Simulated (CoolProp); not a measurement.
1-butene at 372.56 K and 0.769 MPa is compressed adiabatically to 2.77 MPa with isentropic efficiency 0.75. Each further row changes one setting.

Model: reference Helmholtz-energy equation of state, Lemmon 2005, in CoolProp. It is a short technical equation, of lower accuracy than the large ones.

```json
[
 {"case": "as stated", "work (kJ/kg)": "82.4", "final temperature (K)": "434.6", "final density (kg/m³)": "57.9"},
 {"case": "efficiency 1", "work (kJ/kg)": "61.8", "final temperature (K)": "426.5", "final density (kg/m³)": "60.9"},
 {"case": "efficiency 0.65", "work (kJ/kg)": "95.1", "final temperature (K)": "439.6", "final density (kg/m³)": "56.2"}
]
```
